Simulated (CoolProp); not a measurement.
The fluid at 307.25 K and 0.814 MPa is throttled through a valve to 0.512 MPa with no heat exchange. The same conditions are run with several fluids, on thermodynamics alone (safety and materials aside).

Computed with CoolProp (reference Helmholtz-energy equation of state of each fluid (R507A: Lemmon 2003; R1123: Akasaka 2020; normal hydrogen: Leachman 2009; R407C: Lemmon 2003; carbonyl sulfide: Lemmon 2006)). Blends and air are pseudo-pure fits.

**Question.** Rank R507A, R1123, normal hydrogen, R407C, carbonyl sulfide by temperature change (K), highest first.

**Answer.** normal hydrogen (+0.1), R1123 (-3.9), R507A (-5.1), carbonyl sulfide (-6.0), R407C (-6.1)

```csv
fluid,final density (kg/m³)
R507A,22.0
R1123,17.6
normal hydrogen,0.403
R407C,19.2
carbonyl sulfide,13.0
```
